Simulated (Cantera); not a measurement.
Reactions in the system Cl-N-O-Ti

Cantera with NASA thermochemical tables; ideal gases at 1 bar, condensed phases pure. Values are per mole of reaction as written; species without (g) are pure solids or liquids, kept so even where they would boil at 1 bar.

4 TiCl2 + 3 O2(g) ⇌ 2 Ti2O3 + 4 Cl2(g)

```tsv
T (K)	ΔH° (kJ)	ΔS° (J/K)	ΔG° (kJ)	log10 K
1075	-977.6	84.5	-1068.5	51.92
1100	-977.9	84.3	-1070.6	50.84
1125	-978.2	84.0	-1072.7	49.81
1150	-978.6	83.6	-1074.8	48.82
1175	-979.0	83.3	-1076.9	47.87
```

NO(g) + TiOCl2(g) ⇌ 2 Cl(g) + NO2(g) + Ti

| T (K) | ΔH° (kJ) | ΔS° (J/K) | ΔG° (kJ) | log10 K | condensed phases |
|---|---|---|---|---|---|
| 1075 | 739.3 | 81.5 | 651.7 | -31.66 | Ti(α) |
| 1100 | 739.8 | 82.0 | 649.6 | -30.85 | Ti(α) |
| 1125 | 740.4 | 82.5 | 647.6 | -30.07 | Ti(α) |
| 1150 | 741.0 | 83.0 | 645.5 | -29.32 | Ti(α) |
| 1175 | 745.1 | 86.6 | 643.4 | -28.60 | Ti(β) |
